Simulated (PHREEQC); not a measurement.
**Acid mine or pickling water: an equilibrium model**

Model water analysis in mg/kgw, 20 °C, pH 3.04, pe 10.6: Na 116; K 36.3; Ca 186; Mg 64.3; Cl 184; S(6) as SO4 839; Sr 18.9; Al 4.42; Si as SiO2 0.158; Ba 2.75; Ni 0.882.

Valence states are taken as typed.

Computed with PHREEQC (ion-association model, wateq4f.dat).

- ionic strength: 0.0301 mol/kgw
- total alkalinity: -1.36 meq/kg
- charge-balance error: 0.7 %

```csv
species,molality,activity,log γ
SO4-2,0.00623,0.00331,-0.274
Cl-,0.00519,0.00439,-0.073
Na+,0.00497,0.00424,-0.069
Ca+2,0.00347,0.00187,-0.268
Mg+2,0.00193,0.00106,-0.261
CaSO4,0.00117,0.00118,0.003
H+,0.00104,0.000912,-0.058
K+,0.000909,0.000769,-0.073
MgSO4,0.000715,0.000720,0.003
HSO4-,0.000310,0.000264,-0.070
Sr+2,0.000163,8.80e-5,-0.267
AlSO4+,0.000118,0.000100,-0.070
NaSO4-,7.94e-5,6.80e-5,-0.067
```

This is a speciation only: nothing precipitates in the calculation. Saturation is exceeded, for instance for Barite, Celestite; the values hold only as long as no solid forms.
